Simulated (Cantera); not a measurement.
What does this Cantera script print?

```python
import numpy as np
import cantera as ct

gas = ct.Solution("gri30.yaml")
gas.TPX = 425, 13332, {'C2H6': 1, 'O2': 2.33, 'N2': 8.87}
flame = ct.FreeFlame(gas, width=0.16)
flame.set_refine_criteria(ratio=3, slope=0.08, curve=0.16)
flame.transport_model = "mixture-averaged"
flame.solve(loglevel=0, auto=True)
z, T = flame.grid, flame.T
thick = (T[-1] - T[0]) / np.gradient(T, z).max()
show = ['C2H6', 'O2', 'CH2', 'CO2', 'H2', 'C2H2']
print(f"laminar burning velocity  {flame.velocity[0] * 100:.3f} cm/s")
print(f"burnt temperature         {T[-1]:.1f} K")
print(f"thermal thickness         {thick * 1e3:.4f} mm")
print(f"grid points               {len(z)}")
z0 = z[flame.heat_release_rate.argmax()]
print(f"{'z/mm':>9s}{'T/K':>9s}{'u/(m/s)':>9s}" + "".join(f"{s:>11s}" for s in show))
rows = []
for k in (-3, -2, -1.5, -1, -0.5, -0.25, 0, 0.25, 0.5, 1, 2, 4, 8):
    zz = z0 + k * thick
    rows.append([k * thick, np.interp(zz, z, T), np.interp(zz, z, flame.velocity),
                 *(np.interp(zz, z, flame.X[gas.species_index(s)]) for s in show)])
    print(f"{rows[-1][0] * 1e3:9.3f}{rows[-1][1]:9.1f}{rows[-1][2]:9.3f}" + "".join(f"{x:11.3e}" for x in rows[-1][3:]))
```

Result:

```
laminar burning velocity  55.394 cm/s
burnt temperature         1995.7 K
thermal thickness         3.0366 mm
grid points               144
     z/mm      T/K  u/(m/s)       C2H6         O2        CH2        CO2         H2       C2H2
   -9.110    425.2    0.556  8.170e-02  1.903e-01  8.960e-23  1.946e-07  3.455e-03  8.620e-08
   -6.073    427.7    0.562  8.124e-02  1.890e-01  2.771e-19  3.190e-06  9.230e-03  1.301e-06
   -4.555    440.1    0.583  8.046e-02  1.867e-01  3.784e-16  2.779e-05  1.667e-02  1.044e-05
   -3.037    530.7    0.716  7.692e-02  1.769e-01  7.363e-12  3.659e-04  3.090e-02  1.231e-04
   -1.518    977.9    1.378  5.127e-02  1.303e-01  1.217e-07  4.084e-03  5.178e-02  1.241e-03
   -0.759   1358.6    1.978  2.110e-02  8.526e-02  6.342e-06  9.715e-03  6.206e-02  2.945e-03
    0.000   1693.0    2.528  1.571e-03  3.975e-02  6.729e-05  1.815e-02  6.729e-02  5.034e-03
    0.759   1868.1    2.807  1.343e-05  1.395e-02  7.089e-05  2.652e-02  6.654e-02  3.407e-03
    1.518   1931.7    2.902  1.567e-07  4.434e-03  2.884e-05  3.285e-02  6.604e-02  1.448e-03
    3.037   1962.4    2.941  1.100e-09  5.558e-04  3.947e-06  3.985e-02  6.766e-02  2.764e-04
    6.073   1971.3    2.949  1.935e-12  1.363e-04  1.919e-07  4.388e-02  6.960e-02  1.617e-05
   12.146   1975.7    2.953  1.098e-16  1.154e-04  1.356e-09  4.472e-02  7.017e-02  1.201e-07
   24.293   1981.6    2.961  2.103e-20  9.629e-05  2.553e-12  4.463e-02  7.037e-02  2.369e-10
```

Computed with Cantera and GRI-Mech 3.0 (53 species, 325 reactions). Burning velocities carry a grid error of a few per cent, more on coarse grids.
